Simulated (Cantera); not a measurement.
A Cantera script and its output.

```python
import numpy as np
import cantera as ct

gas = ct.Solution("gri30.yaml")
gas.TPX = 1275, 101325, {'C2H6': 0.01, 'O2': 0.058, 'N2': 1}
reactor = ct.IdealGasConstPressureReactor(gas, energy="off", clone=False)
net = ct.ReactorNet([reactor])
net.rtol, net.atol = 1e-08, 1e-18
show = ['C2H6', 'O2', 'H2O', 'C2H4', 'NO2', 'CO']
times = np.geomspace(7e-06, 90, 13)

steps = ct.SolutionArray(gas, extra=["t"])
rows = []
print(f"{'t/s':>10s}{'T/K':>9s}{'P/Pa':>11s}" + "".join(f"{s:>11s}" for s in show))
for t in times:
    while net.time < t:
        t_next = net.step()
        steps.append(gas.state, t=t_next)
    rows.append([np.interp(t, steps.t, y) for y in (steps.T, steps.P, *steps(*show).X.T)])
    print(f"{t:10.3e}{rows[-1][0]:9.1f}{rows[-1][1]:11.4g}" + "".join(f"{x:11.3e}" for x in rows[-1][2:]))
rate = np.gradient(steps.T, steps.t)
print("integrator steps:", len(steps.t))
if steps.T.max() > steps.T[0] + 200:
    print(f"time of steepest temperature rise: {steps.t[rate.argmax()]:.4e} s")
gas.TPX = 1275, 101325, {'C2H6': 0.01, 'O2': 0.058, 'N2': 1}
gas.equilibrate("TP")
print(f"equilibrium (TP): T = {gas.T:.1f} K  " + "  ".join(f"{s} {gas[s].X[0]:.3e}" for s in show))
```

It prints:

```
       t/s      T/K       P/Pa       C2H6         O2        H2O       C2H4        NO2         CO
 7.000e-06   1275.0  1.013e+05  9.363e-03  5.431e-02  1.751e-09  4.799e-09  8.676e-27  4.680e-13
 2.739e-05   1275.0  1.013e+05  9.361e-03  5.431e-02  6.876e-08  2.096e-07  6.572e-23  6.701e-11
 1.071e-04   1275.0  1.013e+05  9.345e-03  5.430e-02  3.425e-06  9.700e-06  9.487e-19  1.250e-08
 4.192e-04   1275.0  1.013e+05  8.349e-03  5.382e-02  4.912e-04  8.963e-04  1.508e-13  2.070e-05
 1.640e-03   1275.0  1.013e+05  6.025e-21  2.525e-02  2.686e-02  1.241e-19  6.037e-10  8.025e-03
 6.416e-03   1275.0  1.013e+05  2.206e-21  2.171e-02  2.785e-02 -7.329e-20  5.281e-09  6.213e-04
 2.510e-02   1275.0  1.013e+05  2.205e-29  2.145e-02  2.794e-02 -2.531e-29  1.297e-08  4.015e-05
 9.820e-02   1275.0  1.013e+05  3.076e-31  2.143e-02  2.795e-02  2.102e-29  7.817e-09  1.920e-06
 3.842e-01   1275.0  1.013e+05  5.126e-31  2.143e-02  2.796e-02  1.569e-29  3.585e-09  6.356e-08
 1.503e+00   1275.0  1.013e+05  5.141e-34  2.143e-02  2.796e-02 -2.865e-33  3.553e-09  1.289e-08
 5.880e+00   1275.0  1.013e+05 -6.066e-42  2.143e-02  2.796e-02  9.427e-35  3.629e-09  1.169e-08
 2.300e+01   1275.0  1.013e+05  4.645e-44  2.143e-02  2.796e-02  6.897e-35  3.630e-09  1.169e-08
 9.000e+01   1275.0  1.013e+05  1.372e-44  2.143e-02  2.796e-02  2.038e-35  3.634e-09  1.169e-08
integrator steps: 2402
equilibrium (TP): T = 1275.0 K  C2H6 3.205e-64  O2 2.138e-02  H2O 2.796e-02  C2H4 4.594e-55  NO2 4.507e-07  CO 1.170e-08
```

Cantera simulation using GRI-Mech 3.0 (53 species, 325 reactions); the numbers are that mechanism's predictions, not measurements. The temperature is held fixed by assumption; the heat of reaction is taken as removed at once.
